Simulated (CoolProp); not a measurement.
Isopentane at 308.21 K and 0.106 MPa is compressed adiabatically to 0.397 MPa with isentropic efficiency 0.7. Each further row changes one setting.

The numbers come from the reference Helmholtz-energy equation of state, Lemmon 2006 in CoolProp. It is a short technical equation, of lower accuracy than the large ones.

```csv
case,work (kJ/kg),final temperature (K),final phase,final density (kg/m³)
as stated,64.8,___,gas,11.1
efficiency 1,45.4,___,"two-phase, vapour fraction 0.952",___
efficiency 0.65,___,___,gas,11.0
```

Question: Complete the blanks.

Answer: 
- as stated, final temperature (K): 349.9
- efficiency 1, final temperature (K): 347.4
- efficiency 1, final density (kg/m³): 11.7
- efficiency 0.65, work (kJ/kg): 69.8
- efficiency 0.65, final temperature (K): 352.3
